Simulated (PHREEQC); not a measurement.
0.83 g of hydrous ferric oxide (600 m²/g; 0.2 weak and 0.005 strong sites per Fe, Dzombak-Morel constants, diffuse double layer) in 1 kg of water with 0.005 mol/kgw of an inert sodium salt and 0.071 mmol/kgw Na2SO4, 0.025 mmol/kgw CuSO4 and 0.057 mmol/kgw Ag2SO4, at 25 °C; the pH is set by adding NaOH or the inert anion's acid. O2 is buffered at 0.21 atm. No CO2 enters from the air. Precipitation was switched off in this run.

All values are PHREEQC results (ion-association model, wateq4f.dat), not measurements.

```tsv
pH	S sorbed (%)	Cu sorbed (%)	Ag sorbed (%)
3	100.0	0.1	0.0
3.67	100.0	2.4	0.1
5	99.8	80.7	2.9
5.67	98.2	98.2	9.7
6.33	83.0	99.8	21.7
7.67	4.6	100.0	51.8
8.33	0.3	99.9	74.3
9	0.0	99.9	91.7
10.33	0.0	99.9	99.5
11	0.0	99.8	99.9
```

The database's constant for dissolved Cu(OH)2 is higher than later reviews accept. The oxide is taken as insoluble; below pH 4 it would dissolve.
